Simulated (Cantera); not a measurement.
Mixture: 3.97 % C2H4, 20.2 % O2, 75.9 % N2, equivalence ratio 0.59, at 760 Torr, adiabatic and at constant pressure. Ignition delay is the time to a rise of 400 K.

Model: GRI-Mech 3.0 (53 species, 325 reactions), integrated in Cantera. GRI-Mech 3.0 was tuned for natural gas; its chemistry of ethylene as a main component is partial and can be far from experiment.

Predict: delay at 1025 K; delay at 1125 K; delay at 1225 K; delay at 1325 K; delay at 1425 K; delay at 1525 K; apparent activation energy between 1325 and 1525 K.


| Property | Result |
|---|---|
| delay at 1025 K | 63.3 ms |
| delay at 1125 K | 2.36 ms |
| delay at 1225 K | 0.245 ms |
| delay at 1325 K | 96.9 µs |
| delay at 1425 K | 54.4 µs |
| delay at 1525 K | 35.2 µs |
| apparent activation energy between 1325 and 1525 K | 85 kJ/mol |
